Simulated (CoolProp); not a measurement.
A simple Rankine cycle with R1234ze(Z): condensing at 300.15 K, boiler at 1.68 MPa, turbine inlet 385.7 K, turbine efficiency 0.6, pump efficiency 0.7, no recuperator. Each further row changes one setting.

Values from CoolProp's reference Helmholtz-energy equation of state, Akasaka 2019.

```json
[
 {"case": "as stated", "thermal efficiency (%)": "10.0", "net work (kJ/kg)": "25.4", "heat in (kJ/kg)": "253", "turbine exit temperature (K)": "325.1", "volume ratio over the turbine": "10.4"},
 {"case": "turbine inlet 405.7 K", "thermal efficiency (%)": "10.2", "net work (kJ/kg)": "28.6", "heat in (kJ/kg)": "280", "turbine exit temperature (K)": "350.4", "volume ratio over the turbine": "9.72"},
 {"case": "condensing temperature 292.15 K", "thermal efficiency (%)": "10.9", "net work (kJ/kg)": "28.8", "heat in (kJ/kg)": "263", "turbine exit temperature (K)": "319.9", "volume ratio over the turbine": "13.7"},
 {"case": "boiler pressure 1.18 MPa", "thermal efficiency (%)": "8.9", "net work (kJ/kg)": "23.8", "heat in (kJ/kg)": "267", "turbine exit temperature (K)": "341.3", "volume ratio over the turbine": "6.58"},
 {"case": "turbine efficiency 0.5", "thermal efficiency (%)": "8.2", "net work (kJ/kg)": "20.8", "heat in (kJ/kg)": "253", "turbine exit temperature (K)": "330.0", "volume ratio over the turbine": "10.6"}
]
```
